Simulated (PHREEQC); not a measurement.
Part of a PHREEQC output (ion-association model, phreeqc.dat) (species under 1e-09 mol/kgw left out):

```
Initial solution 1.

-----------------------------Solution composition------------------------------

	Elements           Molality       Moles

	B                 4.800e-03   4.800e-03
	Cu(2)             2.400e-03   2.400e-03
	F                 1.920e-02   1.920e-02
	Na                3.600e-02   3.600e-02
	S(6)              1.800e-02   1.800e-02

----------------------------Description of solution----------------------------

                                       pH  =   3.088      Charge balance
                                       pe  =   4.000
    Specific Conductance (µS/cm,  25°C)  = 3924
                        Density (g/cm³)  =   0.99995
                               Volume (L)  =   1.00325
                        Activity of water  =   0.999
                 Ionic strength (mol/kgw)  =   5.531e-02
                       Mass of water (kg)  =   1.000e+00
                 Total alkalinity (eq/kg)  =  -1.440e-02
                       Temperature (°C)  =  25.00
                  Electrical balance (eq)  =   1.932e-15
 Percent error, 100*(Cat-|An|)/(Cat+|An|)  =   0.00
                               Iterations  =  13
                                  Total H  = 1.110209e+02
                                  Total O  = 5.558246e+01

----------------------------Distribution of species----------------------------

                                               Log       Log       Log    mole V
   Species          Molality    Activity  Molality  Activity     Gamma  cm³/mol

   H+              9.618e-04   8.172e-04    -3.017    -3.088    -0.071      0.00
   H2O             5.551e+01   9.989e-01     1.744    -0.000     0.000     18.07
B             4.800e-03
   BF4-            3.030e-03   2.470e-03    -2.519    -2.607    -0.089     (0)
   H3BO3           1.122e-03   1.136e-03    -2.950    -2.945     0.006     39.23
   BF3OH-          4.255e-04   3.469e-04    -3.371    -3.460    -0.089     (0)
   BF2(OH)2-       2.220e-04   1.810e-04    -3.654    -3.742    -0.089     (0)
   BF(OH)3-        1.185e-06   9.664e-07    -5.926    -6.015    -0.089     (0)
Cu(2)         2.400e-03
   Cu+2            1.438e-03   6.759e-04    -2.842    -3.170    -0.328    -26.10
   CuSO4           9.300e-04   9.419e-04    -3.032    -3.026     0.006     13.09
   CuF+            3.223e-05   2.628e-05    -4.492    -4.580    -0.089     (0)
   CuOH+           1.020e-08   8.262e-09    -7.991    -8.083    -0.092     (0)
F             1.920e-02
   BF4-            3.030e-03   2.470e-03    -2.519    -2.607    -0.089     (0)
   F-              2.655e-03   2.137e-03    -2.576    -2.670    -0.094     -1.12
   HF              2.585e-03   2.618e-03    -2.587    -2.582     0.006     12.50
   BF3OH-          4.255e-04   3.469e-04    -3.371    -3.460    -0.089     (0)
   BF2(OH)2-       2.220e-04   1.810e-04    -3.654    -3.742    -0.089     (0)
   NaF             3.458e-05   3.503e-05    -4.461    -4.456     0.006      7.26
   CuF+            3.223e-05   2.628e-05    -4.492    -4.580    -0.089     (0)
   HF2-            2.633e-05   2.147e-05    -4.580    -4.668    -0.089     22.25
   BF(OH)3-        1.185e-06   9.664e-07    -5.926    -6.015    -0.089     (0)
Na            3.600e-02
   Na+             3.478e-02   2.849e-02    -1.459    -1.545    -0.087     -1.20
   NaSO4-          1.184e-03   9.745e-04    -2.927    -3.011    -0.085     15.55
   NaF             3.458e-05   3.503e-05    -4.461    -4.456     0.006      7.26
S(6)          1.800e-02
   SO4-2           1.522e-02   6.825e-03    -1.818    -2.166    -0.348     15.28
   NaSO4-          1.184e-03   9.745e-04    -2.927    -3.011    -0.085     15.55
   CuSO4           9.300e-04   9.419e-04    -3.032    -3.026     0.006     13.09
   HSO4-           6.651e-04   5.423e-04    -3.177    -3.266    -0.089     40.46

------------------------------Saturation indices-------------------------------

  Phase               SI** log IAP   log K(298 K,   1 atm)

  H2(g)           -14.22    -17.33   -3.10  H2
  H2O(g)           -1.50     -0.00    1.50  H2O
  O2(g)           -54.84    -57.73   -2.89  O2

**For a gas, SI = log10(fugacity). Fugacity = pressure * phi / 1 atm.
  For ideal gases, phi = 1.
```

Question: What share of the Na does its main species hold, and what mean charge does dissolved Na carry?

Answer: Na+ holds 97 % of the Na; over all its species the charge per Na is 0.93.

This is a speciation only: nothing precipitates in the calculation. Real BF4- forms and hydrolyses slowly; the run takes it at equilibrium. Rows of some solids may be left out of the saturation table. The pe isn't typed and stays at its default of 4, so the indices of metals, sulfur and redox gases mean little. The printed conductance leaves out ions that have no diffusion coefficient in the database.
